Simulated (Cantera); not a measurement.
Feed: 1 mol CHF3, 1.3 mol CH4, equilibrated at 1502 °C and 133 Pa.

Method: chemical equilibrium by Gibbs-energy minimisation in Cantera with the NASA 1993 tables (ideal gas, pure condensed phases). Candidate condensed phases: C, C6H6, C7H8, C8H18; 95 gas species. Kinetics and transport are ignored.

Base state: HF 0.651, H2 0.345, H 0.00465, C2H2 (acetylene) 4.91e-5 (mole fractions); condensed: C(graphite).

Task: What changes in the equilibrium state with this change: CHF3 replaced by C2F6?

Result: 
| species | before | after |
|---|---|---|
| HF | 0.651 | 0.955 |
| CF4 | <1e-9 | 0.0318 |
| CF2 | <1e-9 | 0.00662 |
| H2 | 0.345 | 3.32e-8 |
| CF3 | <1e-9 | 0.000205 |
| C2H2 (acetylene) | 4.91e-5 | <1e-9 |
| F | 1.29e-6 | 0.00610 |
| H | 0.00465 | 1.44e-6 |
| C(graphite), mol | 2.30 | 3.09 |
The feed counts by its element totals alone. Gases not in the tables: C2F6 and larger saturated fluorocarbons.

Task: What changes in the equilibrium state with this change: temperature from 1502 °C to 800 °C?

Result: 
```
species            before    after
----------------  -------  -------
HF                  0.651    0.652
H2                  0.345    0.348
H                 0.00465  2.27e-7
C2H2 (acetylene)  4.91e-5  2.51e-9
C(graphite), mol     2.30     2.30
```

Task: What changes in the equilibrium state with this change: CH4 from 1.3 to 0.065 mol?

Result: 
```tsv
species	before	after
HF	0.651	0.731
CF4	<1e-9	0.240
CF2	<1e-9	0.0182
H2	0.345	7.07e-9
F	1.29e-6	0.0101
CF3	<1e-9	0.000935
C2H2 (acetylene)	4.91e-5	<1e-9
C(graphite), mol	2.30	0.618
```
Gases not in the tables: C2F6 and larger saturated fluorocarbons.
